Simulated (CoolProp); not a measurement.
A single-stage vapour-compression cycle with the fluid: evaporating at 275.15 K (dew point), condensing at 343.15 K (bubble point), superheat 0 K, subcooling 0 K, compressor efficiency 0.75, no pressure losses. The same conditions are run with several fluids, on thermodynamics alone (safety and materials aside).

The numbers come from the reference Helmholtz-energy equation of state of each fluid (sulfur dioxide: Gao 2016; 1-butene: Lemmon 2005; isopentane: Lemmon 2006; R124: de Vries 1995; R113: Marx 1992; isobutene: Lemmon 2005) in CoolProp.

Rank sulfur dioxide, 1-butene, isopentane, R124, R113, isobutene by cooling COP, highest first.

sulfur dioxide (2.33), R113 (2.22), 1-butene (2.12), isopentane (2.10), isobutene (2.08), R124 (1.90)

| fluid | pressure ratio | discharge temperature (K) | refrigerating effect (kJ/kg) | volumetric capacity (kJ/m³) |
|---|---|---|---|---|
| sulfur dioxide | 8.41 | 465.7 | 282 | 1390 |
| 1-butene | 6.93 | 355.0 | 222 | 795 |
| isopentane | 9.47 | 343.2 | 203 | 246 |
| R124 | 7.18 | 349.3 | 79.4 | 888 |
| R113 | 12.2 | 344.4 | 94.9 | 130 |
| isobutene | 6.92 | 352.1 | 216 | 796 |

The compression ends wet for: isopentane.
